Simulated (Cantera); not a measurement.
## Equilibrium for silicon carbide growth: CH3SiCl3 + H2

Charge: 1 mol CH3SiCl3, a varied amount of H2, at 1.33 mbar.

These are equilibrium values from Cantera (NASA tables, ideal gas, pure condensed phases), not measurements of a reactor. Candidate condensed phases: C, C6H6, C7H8, C8H18, Si, SiC; 109 gas species. The feed counts by its element totals alone. The tables' values for SiCl3 are old estimates. The numbers say what is thermodynamically allowed, not how fast it happens.

Q: Map the stable condensed phases over T = 1200, 1300, 1400, 1500, 1600, 1700, 1800, 1900, 2000, 2100, 2200, 2300, 2400, 2500 K and n(H2) in mol = 2.4, 4.1, 7.2, 12, 21, 37, 64, 110, 190, 330, 580.

A: 
```
T in K \ n(H2) in mol
         2.4 4.1 7.2  12  21  37  64 110 190 330 580
   2500    A   A   A   A   A   B   B   B   B   B   B
   2400    A   A   A   A   A   A   B   B   B   B   B
   2300    A   A   A   A   A   A   A   B   B   B   B
   2200    C   C   C   C   A   A   A   A   B   B   B
   2100    C   C   C   C   C   C   C   A   A   B   B
   2000    C   C   C   C   C   C   C   C   C   C   A
   1900    C   C   C   C   C   C   D   D   D   D   D
   1800    C   C   C   C   C   C   D   D   D   D   D
   1700    C   C   C   C   C   C   D   D   D   D   D
   1600    C   C   C   C   C   C   C   D   D   D   D
   1500    C   C   C   C   C   C   C   D   D   D   D
   1400    C   C   C   C   C   C   C   D   D   D   D
   1300    C   C   C   C   C   C   C   D   D   D   D
   1200    C   C   C   C   C   C   D   D   D   D   D
```
A: C; B: gas only; C: C + SiC; D: SiC.
